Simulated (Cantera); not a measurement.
An isothermal, constant-pressure homogeneous reactor starts with 1.45 % C₂H₆, 1.93 % O₂, 96.6 % N₂, equivalence ratio 2.6, at 1498 K and 4.93 atm.

Detailed kinetics in Cantera: GRI-Mech 3.0 (53 species, 325 reactions). The temperature is held fixed by assumption; the heat of reaction is taken as removed at once.

Predict: x(C₂H₆) at 30.0 s; x(H₂O) at 30.0 s.


```
Item                                               Result
-----------------  --------------------------------------
x(C₂H₆) at 30.0 s  1.27e-7 (gas-phase equilibrium <1e-12)
x(H₂O) at 30.0 s   0.0105 (gas-phase equilibrium 0.00722)
```
